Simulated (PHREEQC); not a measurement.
2.2 mol of Pyrite (FeS2) reacts with 1 kg of water holding 0.00016 mol MgCl2 at 25 °C by the database's rate law, with log area 1 (m² per mol), exponents 0.67, 0.5 (O2) and -0.11 (H+). O2 is buffered at 0.21 atm. No CO2 enters from the air. Nothing may precipitate in this run.

Base run: PHREEQC, ion-association model, phreeqc.dat. Each further column changes one thing. The table gives pH.

| time (s) | base | surface area ten times larger |
|---|---|---|
| 6250 | 3.94 | 3.20 |
| 18750 | 3.57 | 2.91 |
| 31250 | 3.41 | 2.78 |
| 43750 | 3.30 | 2.69 |
| 62500 | 3.20 | 2.58 |
| 75000 | 3.15 | 2.53 |
| 87500 | 3.11 | 2.49 |
| 100000 | 3.08 | 2.45 |

In at least one series the solution becomes supersaturated in solids that the run did not let form, among them Hematite.
